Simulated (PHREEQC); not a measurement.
PHREEQC input (ion-association model, phreeqc.dat):

```
SOLUTION 1
  temp 25
  units mmol/kgw
  pH 7 charge
  S(-2) 8
  Na 8
END
```

Output:

```
Initial solution 1.

-----------------------------Solution composition------------------------------

	Elements           Molality       Moles

	Na                8.000e-03   8.000e-03
	S(-2)             8.000e-03   8.000e-03

----------------------------Description of solution----------------------------

                                       pH  =   9.354      Charge balance
                                       pe  =   4.000
    Specific Conductance (µS/cm,  25°C)  = 865
                        Density (g/cm³)  =   0.99734
                               Volume (L)  =   1.00312
                        Activity of water  =   1.000
                 Ionic strength (mol/kgw)  =   8.003e-03
                       Mass of water (kg)  =   1.000e+00
                 Total alkalinity (eq/kg)  =   8.000e-03
                       Temperature (°C)  =  25.00
                  Electrical balance (eq)  =   3.006e-17
 Percent error, 100*(Cat-|An|)/(Cat+|An|)  =   0.00
                               Iterations  =   8
                                  Total H  = 1.110205e+02
                                  Total O  = 5.550624e+01

----------------------------Distribution of species----------------------------

                                               Log       Log       Log    mole V
   Species          Molality    Activity  Molality  Activity     Gamma  cm³/mol

   OH-             2.514e-05   2.286e-05    -4.600    -4.641    -0.041     -4.05
   H+              4.811e-10   4.427e-10    -9.318    -9.354    -0.036      0.00
   H2O             5.551e+01   9.997e-01     1.744    -0.000     0.000     18.07
H(0)          2.770e-30
   H2              1.385e-30   1.387e-30   -29.859   -29.858     0.001     28.61
Na            8.000e-03
   Na+             8.000e-03   7.295e-03    -2.097    -2.137    -0.040     -1.39
   NaOH            1.664e-17   1.667e-17   -16.779   -16.778     0.001     (0)
O(0)          4.320e-33
   O2              2.160e-33   2.164e-33   -32.665   -32.665     0.001     30.40
S(-2)         8.000e-03
   HS-             7.969e-03   7.245e-03    -2.099    -2.140    -0.041     20.66
   H2S             2.799e-05   2.804e-05    -4.553    -4.552     0.001     37.16
   S-2             2.851e-06   1.977e-06    -5.545    -5.704    -0.159     (0)

------------------------------Saturation indices-------------------------------

  Phase               SI** log IAP   log K(298 K,   1 atm)

  H2(g)           -26.76    -29.86   -3.10  H2
  H2O(g)           -1.50     -0.00    1.50  H2O
  H2S(g)           -3.50    -11.49   -7.99  H2S
  O2(g)           -29.77    -32.66   -2.89  O2
  Sulfur           17.27     22.16    4.88  S

**For a gas, SI = log10(fugacity). Fugacity = pressure * phi / 1 atm.
  For ideal gases, phi = 1.
```

Precipitation was switched off in this run. Species that the database lacks are ignored. Rows of some solids may be left out of the saturation table. The pe isn't typed and stays at its default of 4, so the indices of metals, sulfur and redox gases mean little.
